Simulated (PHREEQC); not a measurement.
Predominance of Al at 40 °C: total Al 0.0006 mol/kgw, in an inert sodium salt; pH is set by adding NaOH or an inert acid, and the ionic strength runs from 0.10 to 0.15 mol/kgw over the map. No CO2 enters from the air. The second axis is log10 of total F in mol/kgw; Al is present as Al, under 0.21 atm of O2. Solids allowed: Gibbsite. Others were left out.  Each point names the form that holds most of the Al.

Model: ion-association model, wateq4f.dat, run in PHREEQC.

```
log total F | pH from 2 to 12 in steps of 0.62
  -2.6 | D  E  E  E  E  E  E  A  A  A  A  A  A  A  B  B  B
 -2.93 | D  D  D  D  D  D  A  A  A  A  A  A  A  A  B  B  B
 -3.27 | F  F  F  F  A  A  A  A  A  A  A  A  A  A  B  B  B
  -3.6 | C  C  C  C  A  A  A  A  A  A  A  A  A  A  B  B  B
 -3.93 | C  C  C  C  A  A  A  A  A  A  A  A  A  A  B  B  B
 -4.27 | C  C  C  C  A  A  A  A  A  A  A  A  A  A  B  B  B
  -4.6 | C  C  C  C  A  A  A  A  A  A  A  A  A  A  B  B  B
 -4.93 | C  C  C  C  A  A  A  A  A  A  A  A  A  A  B  B  B
 -5.27 | C  C  C  A  A  A  A  A  A  A  A  A  A  A  B  B  B
  -5.6 | C  C  C  A  A  A  A  A  A  A  A  A  A  A  B  B  B
 -5.93 | C  C  C  A  A  A  A  A  A  A  A  A  A  A  B  B  B
 -6.27 | C  C  C  A  A  A  A  A  A  A  A  A  A  A  B  B  B
  -6.6 | C  C  C  A  A  A  A  A  A  A  A  A  A  A  B  B  B
```

Key: A = Gibbsite (solid), B = Al(OH)4-, C = Al+3, D = AlF2+, E = AlF3 (aq), F = AlF+2.

Phases and species missing from the database can't appear, and slow reactions may keep a real system off this map. Away from 25 °C the constants follow the database's enthalpies or fits; those with neither stay at their 25 °C values. Fluoro complexes past AlF4- and FeF3 are missing from the database.
